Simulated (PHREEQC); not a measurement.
Part of a PHREEQC output (ion-association model, phreeqc.dat) (species under 1e-09 mol/kgw left out):

```
Initial solution 1.

-----------------------------Solution composition------------------------------

	Elements           Molality       Moles

	Ca                2.200e-02   2.200e-02
	Cl                4.640e-02   4.640e-02
	K                 2.400e-03   2.400e-03
	Na                8.400e-04   8.400e-04
	S(6)              4.200e-04   4.200e-04

----------------------------Description of solution----------------------------

                                       pH  =   6.679      Charge balance
                                       pe  =   4.000
    Specific Conductance (µS/cm,  45°C)  = 7611
                        Density (g/cm³)  =   0.99236
                               Volume (L)  =   1.01040
                        Activity of water  =   0.999
                 Ionic strength (mol/kgw)  =   6.894e-02
                       Mass of water (kg)  =   1.000e+00
                 Total alkalinity (eq/kg)  =  -3.072e-18
                       Temperature (°C)  =  45.00
                  Electrical balance (eq)  =  -6.939e-13
 Percent error, 100*(Cat-|An|)/(Cat+|An|)  =  -0.00
                               Iterations  =   4
                                  Total H  = 1.110124e+02
                                  Total O  = 5.550790e+01

----------------------------Distribution of species----------------------------

                                               Log       Log       Log    mole V
   Species          Molality    Activity  Molality  Activity     Gamma  cm³/mol

   H+              2.506e-07   2.094e-07    -6.601    -6.679    -0.078      0.00
   OH-             2.458e-07   1.924e-07    -6.609    -6.716    -0.106     -3.44
   H2O             5.551e+01   9.988e-01     1.744    -0.001     0.000     18.19
Ca            2.200e-02
   Ca+2            2.182e-02   9.185e-03    -1.661    -2.037    -0.376    -17.43
   CaSO4           1.794e-04   1.823e-04    -3.746    -3.739     0.007      8.08
   CaOH+           9.133e-09   7.269e-09    -8.039    -8.139    -0.099     (0)
Cl            4.640e-02
   Cl-             4.640e-02   3.649e-02    -1.333    -1.438    -0.104     18.53
K             2.400e-03
   K+              2.398e-03   1.881e-03    -2.620    -2.726    -0.105      9.71
   KSO4-           2.209e-06   1.777e-06    -5.656    -5.750    -0.095     34.60
Na            8.400e-04
   Na+             8.395e-04   6.717e-04    -3.076    -3.173    -0.097     -0.37
   NaSO4-          4.569e-07   3.676e-07    -6.340    -6.435    -0.095     14.91
S(6)          4.200e-04
   SO4-2           2.379e-04   9.695e-05    -3.624    -4.013    -0.390     17.02
   CaSO4           1.794e-04   1.823e-04    -3.746    -3.739     0.007      8.08
   KSO4-           2.209e-06   1.777e-06    -5.656    -5.750    -0.095     34.60
   NaSO4-          4.569e-07   3.676e-07    -6.340    -6.435    -0.095     14.91
   HSO4-           3.963e-09   3.155e-09    -8.402    -8.501    -0.099     41.41

------------------------------Saturation indices-------------------------------

  Phase               SI** log IAP   log K(318 K,   1 atm)

  Gypsum           -1.44     -6.05   -4.61  CaSO4:2H2O
  H2(g)           -21.46    -24.59   -3.13  H2
  H2O(g)           -1.03     -0.00    1.03  H2O
  Halite           -6.20     -4.61    1.59  NaCl
  O2(g)           -34.15    -37.15   -3.01  O2
  Sylvite          -5.16     -4.16    0.99  KCl

**For a gas, SI = log10(fugacity). Fugacity = pressure * phi / 1 atm.
  For ideal gases, phi = 1.
```

What share of the S does its main species hold, and what mean charge does dissolved S carry?

SO4-2 holds 57 % of the S; over all its species the charge per S is -1.14.

Precipitation was switched off in this run. Complexes and solids missing from the database can't appear. Away from 25 °C the constants follow the database's enthalpies or fits; those with neither stay at their 25 °C values. Rows of some solids may be left out of the saturation table. The pe isn't typed and stays at its default of 4, so the indices of metals, sulfur and redox gases mean little. Solids whose constants lack an enthalpy keep their 25 °C log K in the table.
